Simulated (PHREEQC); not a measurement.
PHREEQC input (ion-association model, phreeqc.dat):

```
SOLUTION 1
  temp 20
  units mol/kgw
  pH 7 charge
  Cl 0.0014
  K 0.0014
END
```

Output (species under 1e-12 mol/kgw left out):

```
Initial solution 1.

-----------------------------Solution composition------------------------------

	Elements           Molality       Moles

	Cl                1.400e-03   1.400e-03
	K                 1.400e-03   1.400e-03

----------------------------Description of solution----------------------------

                                       pH  =   7.082      Charge balance
                                       pe  =   4.000
    Specific Conductance (µS/cm,  20°C)  = 181
                        Density (g/cm³)  =   0.99827
                               Volume (L)  =   1.00184
                        Activity of water  =   1.000
                 Ionic strength (mol/kgw)  =   1.400e-03
                       Mass of water (kg)  =   1.000e+00
                 Total alkalinity (eq/kg)  =  -9.373e-20
                       Temperature (°C)  =  20.00
                  Electrical balance (eq)  =   1.861e-17
 Percent error, 100*(Cat-|An|)/(Cat+|An|)  =   0.00
                               Iterations  =   3
                                  Total H  = 1.110124e+02
                                  Total O  = 5.550622e+01

----------------------------Distribution of species----------------------------

                                               Log       Log       Log    mole V
   Species          Molality    Activity  Molality  Activity     Gamma  cm³/mol

   H+              8.616e-08   8.284e-08    -7.065    -7.082    -0.017      0.00
   OH-             8.616e-08   8.263e-08    -7.065    -7.083    -0.018     -4.32
   H2O             5.551e+01   1.000e+00     1.744    -0.000     0.000     18.05
Cl            1.400e-03
   Cl-             1.400e-03   1.343e-03    -2.854    -2.872    -0.018     17.91
K             1.400e-03
   K+              1.400e-03   1.343e-03    -2.854    -2.872    -0.018      8.84

------------------------------Saturation indices-------------------------------

  Phase               SI** log IAP   log K(293 K,   1 atm)

  H2(g)           -22.20    -25.29   -3.09  H2
  H2O(g)           -1.63     -0.00    1.63  H2O
  O2(g)           -40.58    -43.44   -2.85  O2
  Sylvite          -6.62     -5.74    0.87  KCl

**For a gas, SI = log10(fugacity). Fugacity = pressure * phi / 1 atm.
  For ideal gases, phi = 1.
```

This is a speciation only: nothing precipitates in the calculation. Complexes and solids missing from the database can't appear. Rows of some solids may be left out of the saturation table. The pe isn't typed and stays at its default of 4, so the indices of metals, sulfur and redox gases mean little.
